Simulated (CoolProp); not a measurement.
The fluid at 293.15 K and 4.17 MPa flows at 1.1 m/s in a round tube of 10 mm bore and 45 µm roughness, fully developed (64/Re and Nu = 3.66 if laminar; Colebrook and Gnielinski if turbulent). The same conditions are run with several fluids, on thermodynamics alone (safety and materials aside).

The numbers come from the reference Helmholtz-energy equation of state of each fluid (CH2F2 (R32): Tillner-Roth 1997; n-pentane: Thol 2019; R227EA: Lemmon 2016; ammonia: Gao 2020; R1234yf: Lemmon 2022) in CoolProp.

| fluid | Reynolds number | Darcy friction factor | pressure drop (Pa/m) | heat-transfer coefficient (W/(m² K)) | mass flow (kg/h) |
|---|---|---|---|---|---|
| CH2F2 (R32) | 87800 | 0.0306 | 1840 | ___ | 310 |
| n-pentane | 34700 | 0.0321 | ___ | 2810 | 196 |
| R227EA | 56600 | 0.0311 | 2700 | 2720 | 446 |
| ammonia | 47800 | 0.0314 | 1170 | 10500 | 191 |
| R1234yf | ___ | 0.0308 | 2110 | 3210 | 352 |

Problem. What belongs in the gaps?

Solution. 
- CH2F2 (R32), heat-transfer coefficient (W/(m² K)): 5830
- n-pentane, pressure drop (Pa/m): 1230
- R1234yf, Reynolds number: 73900

Transport values come from each fluid's own correlations; those of CH2F2 (R32), n-pentane, R227EA, R1234yf are estimates that may be off by 10 % or more.
